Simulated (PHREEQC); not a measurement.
PHREEQC input (Pitzer model, pitzer.dat):

```
SOLUTION 1
  temp 58
  units mmol/kgw
  pH 7 charge
  Ca 0.11
END
```

Output (species under 1e-12 mol/kgw left out):

```
Initial solution 1.

-----------------------------Solution composition------------------------------

	Elements           Molality       Moles

	Ca                1.100e-04   1.100e-04

----------------------------Description of solution----------------------------

                                       pH  =   9.395      Charge balance
                                       pe  =   4.000
    Specific Conductance (µS/cm,  58°C)  = 102
                        Density (g/cm³)  =   0.98422
                               Volume (L)  =   1.01604
                        Activity of water  =   1.000
                 Ionic strength (mol/kgw)  =   3.300e-04
                       Mass of water (kg)  =   1.000e+00
                 Total alkalinity (eq/kg)  =   2.200e-04
                       Temperature (°C)  =  58.00
                  Electrical balance (eq)  =   5.886e-13
 Percent error, 100*(Cat-|An|)/(Cat+|An|)  =   0.00
                               Iterations  =   7
                         Gamma iterations  =   2
                      Osmotic coefficient  =   0.98443
                         Density of water  =   0.98421
                                  Total H  = 1.110127e+02
                                  Total O  = 5.550644e+01

----------------------------Distribution of species----------------------------

                                                    MacInnes  MacInnes
                                MacInnes       Log       Log       Log    mole V
   Species          Molality    Activity  Molality  Activity     Gamma  cm³/mol

   OH-             2.200e-04   2.149e-04    -3.658    -3.668    -0.010     -3.93
   H+              4.122e-10   4.027e-10    -9.385    -9.395    -0.010      0.00
   H2O             5.551e+01   1.000e+00     1.744    -0.000     0.000     18.31
Ca            1.100e-04
   Ca+2            1.100e-04   1.003e-04    -3.959    -3.999    -0.040    -18.40

------------------------------Saturation indices-------------------------------

  Phase               SI** log IAP   log K(331 K,   1 atm)

  H2O(g)           -0.75     -0.00    0.75  H2O
  Portlandite      -6.14    -11.33   -5.19  Ca(OH)2

**For a gas, SI = log10(fugacity). Fugacity = pressure * phi / 1 atm.
  For ideal gases, phi = 1.
```

This is a speciation only: nothing precipitates in the calculation. Away from 25 °C the constants follow the database's enthalpies or fits; those with neither stay at their 25 °C values. Rows of some solids may be left out of the saturation table. The pe isn't typed and stays at its default of 4, so the indices of metals, sulfur and redox gases mean little. Solids whose constants lack an enthalpy keep their 25 °C log K in the table.
